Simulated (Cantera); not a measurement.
# Reactions in the system H-N-O-Si

Standard-state values (1 bar) from the NASA 1993 polynomials, evaluated with Cantera. Values are per mole of reaction as written; species without (g) are pure solids or liquids, kept so even where they would boil at 1 bar.

2 SiO(g) + Si3N4 + 4 H(g) = 2 Si2N2O + SiH4(g)

| T (K) | ΔH° (kJ) | ΔS° (J/K) | ΔG° (kJ) | log10 K |
|---|---|---|---|---|
| 300 | -1787.1 | -698.6 | -1577.6 | 274.67 |
| 900 | -1791.9 | -714.0 | -1149.3 | 66.70 |
| 1000 | -1791.2 | -713.3 | -1077.9 | 56.30 |
| 1100 | -1790.2 | -712.4 | -1006.6 | 47.80 |
| 1200 | -1789.3 | -711.5 | -935.4 | 40.72 |
| 1300 | -1788.2 | -710.7 | -864.3 | 34.73 |
| 1400 | -1787.0 | -709.8 | -793.3 | 29.60 |
| 1500 | -1785.6 | -708.8 | -722.4 | 25.15 |
| 1600 | -1784.0 | -707.8 | -651.5 | 21.27 |
| 1700 | -1782.2 | -706.7 | -580.8 | 17.85 |
| 1800 | -1780.2 | -705.6 | -510.2 | 14.80 |
| 1900 | -1778.0 | -704.4 | -439.7 | 12.09 |
